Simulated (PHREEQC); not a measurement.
Part of a PHREEQC output (ion-association model, wateq4f.dat) (species under 1e-09 mol/kgw left out):

```
Initial solution 1.

-----------------------------Solution composition------------------------------

	Elements           Molality       Moles

	Na                1.400e+00   1.400e+00
	P                 4.800e-01   4.800e-01
	S(6)              4.400e-01   4.400e-01

----------------------------Description of solution----------------------------

                                       pH  =   5.407      Charge balance
                                       pe  =   4.000
                        Activity of water  =   0.964
                 Ionic strength (mol/kgw)  =   1.443e+00
                       Mass of water (kg)  =   1.000e+00
                 Total alkalinity (eq/kg)  =   4.000e-02
                       Temperature (°C)  =  20.00
                  Electrical balance (eq)  =   2.714e-09
 Percent error, 100*(Cat-|An|)/(Cat+|An|)  =   0.00
                               Iterations  =   8
                                  Total H  = 1.119324e+02
                                  Total O  = 5.918622e+01

----------------------------Distribution of species----------------------------

                                               Log       Log       Log    mole V
   Species          Molality    Activity  Molality  Activity     Gamma  cm³/mol

   H+              5.332e-06   3.919e-06    -5.273    -5.407    -0.134      0.00
   OH-             3.008e-09   1.670e-09    -8.522    -8.777    -0.256     (0)
   H2O             5.551e+01   9.643e-01     1.744    -0.016     0.000     18.05
Na            1.400e+00
   Na+             1.181e+00   8.803e-01     0.072    -0.055    -0.128     (0)
   NaSO4-          2.070e-01   1.323e-01    -0.684    -0.878    -0.194     (0)
   NaHPO4-         1.162e-02   7.429e-03    -1.935    -2.129    -0.194     (0)
P             4.800e-01
   H2PO4-          4.398e-01   2.811e-01    -0.357    -0.551    -0.194     (0)
   HPO4-2          2.851e-02   4.328e-03    -1.545    -2.364    -0.819     (0)
   NaHPO4-         1.162e-02   7.429e-03    -1.935    -2.129    -0.194     (0)
   H3PO4           1.095e-04   1.527e-04    -3.961    -3.816     0.144     (0)
   PO4-3           3.127e-08   4.497e-10    -7.505    -9.347    -1.842     (0)
S(6)          4.400e-01
   SO4-2           2.330e-01   3.097e-02    -0.633    -1.509    -0.876     (0)
   NaSO4-          2.070e-01   1.323e-01    -0.684    -0.878    -0.194     (0)
   HSO4-           1.757e-05   1.060e-05    -4.755    -4.975    -0.219     (0)

------------------------------Saturation indices-------------------------------

  Phase               SI** log IAP   log K(293 K,   1 atm)

  H2(g)           -18.81    -21.94   -3.13  H2
  H2O(g)           -1.66     -0.02    1.64  H2O
  Mirabilite       -0.43     -1.78   -1.35  Na2SO4:10H2O
  O2(g)           -47.32    -50.17   -2.85  O2
  Thenardite       -1.45     -1.62   -0.17  Na2SO4

**For a gas, SI = log10(fugacity). Fugacity = pressure * phi / 1 atm.
  For ideal gases, phi = 1.
```

Task: What share of the S does its main species hold, and what mean charge does dissolved S carry?

Result: SO4-2 holds 53 % of the S; over all its species the charge per S is -1.53.

Precipitation was switched off in this run. The ionic strength is past about 0.7 mol/kgw, beyond the range of this activity model, so the values are rough. Species that the database lacks are ignored. H3PO4, which wateq4f.dat lacks, is added to it with the constant of phreeqc.dat. Rows of some solids may be left out of the saturation table. The pe isn't typed and stays at its default of 4, so the indices of metals, sulfur and redox gases mean little.
